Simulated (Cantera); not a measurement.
A closed system holds: 1 mol SiF4, a varied amount of NO, 1.1 mol O3, held at 1.80 Torr.

Cantera equilibrium calculation (NASA polynomials, part measured and part estimated; ideal gas, pure solids and liquids). Candidate condensed phases: Si, SiO2, Si2N2O, Si3N4; 28 gas species. The tables' values for SiF2, SiF3 are old estimates. The tables hold silica as quartz up to 1696 K and as liquid above; real silica turns to tridymite and cristobalite and melts near 1996 K. Equilibrium is a limit: real reactors are often held back by kinetics, nucleation or transport.

Question: What condenses at these points (T in K, n(NO) in mol): (1723, 0.47); (1648, 1.3); (1873, 1.6); (1823, 1.6); (1773, 5.5)?

Answer: 
```json
[
 {"T (K)": "1723", "n(NO) in mol": "0.47", "condensed phases": "gas only", "Si condensed (%)": "0.0"},
 {"T (K)": "1648", "n(NO) in mol": "1.3", "condensed phases": "gas only", "Si condensed (%)": "0.0"},
 {"T (K)": "1873", "n(NO) in mol": "1.6", "condensed phases": "gas only", "Si condensed (%)": "0.0"},
 {"T (K)": "1823", "n(NO) in mol": "1.6", "condensed phases": "SiO2", "Si condensed (%)": "0.0"},
 {"T (K)": "1773", "n(NO) in mol": "5.5", "condensed phases": "SiO2", "Si condensed (%)": "0.0"}
]
```
